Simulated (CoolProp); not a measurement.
The fluid at 298.15 K and 0.0564 MPa is compressed adiabatically to 0.378 MPa with isentropic efficiency 0.85. The same conditions are run with several fluids, on thermodynamics alone (safety and materials aside).

Model: reference Helmholtz-energy equation of state of each fluid (neopentane: Lemmon 2006; dry air: Lemmon 2000; R125: Lemmon 2005; R1132(E): Akasaka 2024; R1234ze(E): Thol 2016), in CoolProp. Blends and air are pseudo-pure fits.

| fluid | work (kJ/kg) | final temperature (K) | final density (kg/m³) |
|---|---|---|---|
| neopentane | 78.3 | 346.8 | 10.4 |
| dry air | 254 | 547.8 | 2.40 |
| R125 | 49.4 | 359.8 | 15.6 |
| R1132(E) | 97.5 | 395.6 | 7.48 |
| R1234ze(E) | 51.3 | 357.5 | 15.2 |
